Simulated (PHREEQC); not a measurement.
Part of a PHREEQC output (ion-association model, wateq4f.dat) (species under 1e-09 mol/kgw left out):

```
Initial solution 1.

-----------------------------Solution composition------------------------------

	Elements           Molality       Moles

	K                 2.100e-03   2.100e-03
	N(5)              1.680e-01   1.680e-01
	Zn                8.400e-02   8.400e-02

----------------------------Description of solution----------------------------

                                       pH  =   7.555      Charge balance
                                       pe  =   4.000
                        Activity of water  =   0.996
                 Ionic strength (mol/kgw)  =   2.503e-01
                       Mass of water (kg)  =   1.000e+00
                 Total alkalinity (eq/kg)  =   2.100e-03
                       Temperature (°C)  =  25.00
                  Electrical balance (eq)  =   4.691e-11
 Percent error, 100*(Cat-|An|)/(Cat+|An|)  =   0.00
                               Iterations  =   8
                                  Total H  = 1.110145e+02
                                  Total O  = 5.601232e+01

----------------------------Distribution of species----------------------------

                                               Log       Log       Log    mole V
   Species          Molality    Activity  Molality  Activity     Gamma  cm³/mol

   OH-             5.189e-07   3.574e-07    -6.285    -6.447    -0.162     (0)
   H+              3.535e-08   2.789e-08    -7.452    -7.555    -0.103      0.00
   H2O             5.551e+01   9.957e-01     1.744    -0.002     0.000     18.07
K             2.100e-03
   K+              2.100e-03   1.459e-03    -2.678    -2.836    -0.158     (0)
N(5)          1.680e-01
   NO3-            1.680e-01   1.133e-01    -0.775    -0.946    -0.171     (0)
Zn            8.400e-02
   Zn+2            8.228e-02   2.520e-02    -1.085    -1.599    -0.514     (0)
   ZnOH+           1.336e-03   9.864e-04    -2.874    -3.006    -0.132     (0)
   Zn(OH)2         3.816e-04   4.043e-04    -3.418    -3.393     0.025     (0)
   Zn(OH)3-        6.182e-08   4.564e-08    -7.209    -7.341    -0.132     (0)

------------------------------Saturation indices-------------------------------

  Phase               SI** log IAP   log K(298 K,   1 atm)

  H2(g)           -23.11    -26.26   -3.15  H2
  H2O(g)           -1.51     -0.00    1.51  H2O
  O2(g)           -36.97    -39.87   -2.89  O2
  Zincite(c)        2.37     13.51   11.14  ZnO
  Zn(NO3)2:6H2O    -6.94     -3.50    3.44  Zn(NO3)2:6H2O
  Zn(OH)2-a         1.06     13.51   12.45  Zn(OH)2
  Zn(OH)2-b         1.76     13.51   11.75  Zn(OH)2
  Zn(OH)2-c         1.31     13.51   12.20  Zn(OH)2
  Zn(OH)2-e         2.01     13.51   11.50  Zn(OH)2
  Zn(OH)2-g         1.80     13.51   11.71  Zn(OH)2
  ZnMetal         -35.36     -9.60   25.76  Zn
  ZnO(a)            2.20     13.51   11.31  ZnO

**For a gas, SI = log10(fugacity). Fugacity = pressure * phi / 1 atm.
  For ideal gases, phi = 1.
```

Q: What share of the Zn does its main species hold, and what mean charge does dissolved Zn carry?

A: Zn+2 holds 98 % of the Zn; over all its species the charge per Zn is 1.98.

This is a speciation only: nothing precipitates in the calculation. Saturation is exceeded, for instance for Zn(OH)2-e, Zn(OH)2-a; the values hold only as long as no solid forms. Rows of some solids may be left out of the saturation table. The pe isn't typed and stays at its default of 4, so the indices of metals, sulfur and redox gases mean little.
